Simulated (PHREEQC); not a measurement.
Part of a PHREEQC output (ion-association model, wateq4f.dat) (species under 1e-09 mol/kgw left out):

```
Initial solution 1.

-----------------------------Solution composition------------------------------

	Elements           Molality       Moles

	B                 1.866e-02   1.866e-02
	Cu(2)             8.900e-03   8.900e-03
	F                 7.463e-02   7.463e-02

----------------------------Description of solution----------------------------

                                       pH  =   2.769      Charge balance
                                       pe  =   4.000
                        Activity of water  =   0.999
                 Ionic strength (mol/kgw)  =   2.827e-02
                       Mass of water (kg)  =   1.000e+00
                 Total alkalinity (eq/kg)  =  -5.683e-02
                       Temperature (°C)  =  25.00
                  Electrical balance (eq)  =  -8.607e-13
 Percent error, 100*(Cat-|An|)/(Cat+|An|)  =  -0.00
                               Iterations  =   8
                                  Total H  = 1.110250e+02
                                  Total O  = 5.551206e+01

----------------------------Distribution of species----------------------------

                                               Log       Log       Log    mole V
   Species          Molality    Activity  Molality  Activity     Gamma  cm³/mol

   H+              1.942e-03   1.702e-03    -2.712    -2.769    -0.057      0.00
   H2O             5.551e+01   9.994e-01     1.744    -0.000     0.000     18.07
B             1.866e-02
   BF4-            1.575e-02   1.325e-02    -1.803    -1.878    -0.075     (0)
   H3BO3           1.284e-03   1.292e-03    -2.892    -2.889     0.003     (0)
   BF3OH-          1.250e-03   1.051e-03    -2.903    -2.978    -0.075     (0)
   BF2(OH)2-       3.684e-04   3.098e-04    -3.434    -3.509    -0.075     (0)
   BF(OH)3-        1.111e-06   9.343e-07    -5.954    -6.030    -0.075     (0)
Cu(2)         8.900e-03
   Cu+2            8.713e-03   4.815e-03    -2.060    -2.317    -0.258     (0)
   CuF+            1.866e-04   1.591e-04    -3.729    -3.798    -0.069     (0)
   CuOH+           3.323e-08   2.826e-08    -7.479    -7.549    -0.070     (0)
F             7.463e-02
   BF4-            1.575e-02   1.325e-02    -1.803    -1.878    -0.075     (0)
   HF              4.607e-03   4.637e-03    -2.337    -2.334     0.003     (0)
   F-              2.143e-03   1.816e-03    -2.669    -2.741    -0.072     (0)
   BF3OH-          1.250e-03   1.051e-03    -2.903    -2.978    -0.075     (0)
   BF2(OH)2-       3.684e-04   3.098e-04    -3.434    -3.509    -0.075     (0)
   CuF+            1.866e-04   1.591e-04    -3.729    -3.798    -0.069     (0)
   H2F2            5.568e-05   5.604e-05    -4.254    -4.251     0.003     (0)
   HF2-            3.814e-05   3.232e-05    -4.419    -4.491    -0.072     (0)
   BF(OH)3-        1.111e-06   9.343e-07    -5.954    -6.030    -0.075     (0)

------------------------------Saturation indices-------------------------------

  Phase               SI** log IAP   log K(298 K,   1 atm)

  Cu(OH)2          -5.42      3.22    8.64  Cu(OH)2
  CuF2             -7.18     -7.80   -0.62  CuF2
  CuF2:2H2O        -3.25     -7.80   -4.55  CuF2:2H2O
  H2(g)           -13.54    -16.69   -3.15  H2
  H2O(g)           -1.51     -0.00    1.51  H2O
  O2(g)           -56.11    -59.00   -2.89  O2
  Tenorite         -4.40      3.22    7.62  CuO

**For a gas, SI = log10(fugacity). Fugacity = pressure * phi / 1 atm.
  For ideal gases, phi = 1.
```

Problem. What share of the F does its main species hold, and what mean charge does dissolved F carry?

Solution. BF4- holds 84 % of the F; over all its species the charge per F is -0.26.

This is a speciation only: nothing precipitates in the calculation. Complexes and solids missing from the database can't appear. Real BF4- forms and hydrolyses slowly; the run takes it at equilibrium. Rows of some solids may be left out of the saturation table. The pe isn't typed and stays at its default of 4, so the indices of metals, sulfur and redox gases mean little.
